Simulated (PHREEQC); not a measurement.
PHREEQC input (ion-association model, phreeqc.dat):

```
SOLUTION 1
  temp 65
  units mmol/kgw
  pH 7 charge
  S(6) 0.072
  Ca 0.072
  F 0.42
  Na 0.42
  Si 0.76
END
```

Output (species under 1e-10 mol/kgw left out):

```
Initial solution 1.

-----------------------------Solution composition------------------------------

	Elements           Molality       Moles

	Ca                7.200e-05   7.200e-05
	F                 4.200e-04   4.200e-04
	Na                4.200e-04   4.200e-04
	S(6)              7.200e-05   7.200e-05
	Si                7.600e-04   7.600e-04

----------------------------Description of solution----------------------------

                                       pH  =   6.349      Charge balance
                                       pe  =   4.000
    Specific Conductance (µS/cm,  65°C)  = 127
                        Density (g/cm³)  =   0.98061
                               Volume (L)  =   1.01988
                        Activity of water  =   1.000
                 Ionic strength (mol/kgw)  =   7.044e-04
                       Mass of water (kg)  =   1.000e+00
                 Total alkalinity (eq/kg)  =  -1.572e-15
                       Temperature (°C)  =  65.00
                  Electrical balance (eq)  =  -6.857e-17
 Percent error, 100*(Cat-|An|)/(Cat+|An|)  =  -0.00
                               Iterations  =   4
                                  Total H  = 1.110155e+02
                                  Total O  = 5.550954e+01

----------------------------Distribution of species----------------------------

                                               Log       Log       Log    mole V
   Species          Molality    Activity  Molality  Activity     Gamma  cm³/mol

   H+              4.616e-07   4.474e-07    -6.336    -6.349    -0.014      0.00
   OH-             2.902e-07   2.809e-07    -6.537    -6.551    -0.014     -4.09
   H2O             5.551e+01   1.000e+00     1.744    -0.000     0.000     18.37
Ca            7.200e-05
   Ca+2            7.110e-05   6.250e-05    -4.148    -4.204    -0.056    -18.52
   CaSO4           9.024e-07   9.025e-07    -6.045    -6.045     0.000      8.45
F             4.200e-04
   F-              4.193e-04   4.058e-04    -3.377    -3.392    -0.014     -1.99
   HF              5.896e-07   5.897e-07    -6.229    -6.229     0.000     13.65
   NaF             9.488e-08   9.489e-08    -7.023    -7.023     0.000      8.23
   HF2-            1.087e-09   1.052e-09    -8.964    -8.978    -0.014     22.55
Na            4.200e-04
   Na+             4.197e-04   4.064e-04    -3.377    -3.391    -0.014     -0.19
   NaSO4-          1.639e-07   1.587e-07    -6.785    -6.799    -0.014     10.83
   NaF             9.488e-08   9.489e-08    -7.023    -7.023     0.000      8.23
S(6)          7.200e-05
   SO4-2           7.093e-05   6.233e-05    -4.149    -4.205    -0.056     15.81
   CaSO4           9.024e-07   9.025e-07    -6.045    -6.045     0.000      8.45
   NaSO4-          1.639e-07   1.587e-07    -6.785    -6.799    -0.014     10.83
   HSO4-           7.548e-09   7.306e-09    -8.122    -8.136    -0.014     41.38
Si            7.600e-04
   H4SiO4          7.592e-04   7.594e-04    -3.120    -3.120     0.000     49.88
   H3SiO4-         7.696e-07   7.449e-07    -6.114    -6.128    -0.014     27.83

------------------------------Saturation indices-------------------------------

  Phase               SI** log IAP   log K(338 K,   1 atm)

  Chalcedony        0.02     -3.12   -3.14  SiO2
  Fluorite         -0.71    -10.99  -10.28  CaF2
  Gypsum           -3.74     -8.41   -4.67  CaSO4:2H2O
  H2(g)           -20.86    -24.00   -3.14  H2
  H2O(g)           -0.61     -0.00    0.61  H2O
  O2(g)           -29.92    -33.00   -3.08  O2
  Quartz            0.34     -3.12   -3.46  SiO2
  SiO2(a)          -0.70     -3.12   -2.42  SiO2

**For a gas, SI = log10(fugacity). Fugacity = pressure * phi / 1 atm.
  For ideal gases, phi = 1.
```

This is a speciation only: nothing precipitates in the calculation. Examples of supersaturated solids here: Quartz (slow to form). Others may be too. Complexes and solids missing from the database can't appear. Away from 25 °C the constants follow the database's enthalpies or fits; those with neither stay at their 25 °C values. SiF6-2 is the database's only silicon fluoride. Rows of some solids may be left out of the saturation table. The pe isn't typed and stays at its default of 4, so the indices of metals, sulfur and redox gases mean little. Solids whose constants lack an enthalpy keep their 25 °C log K in the table.
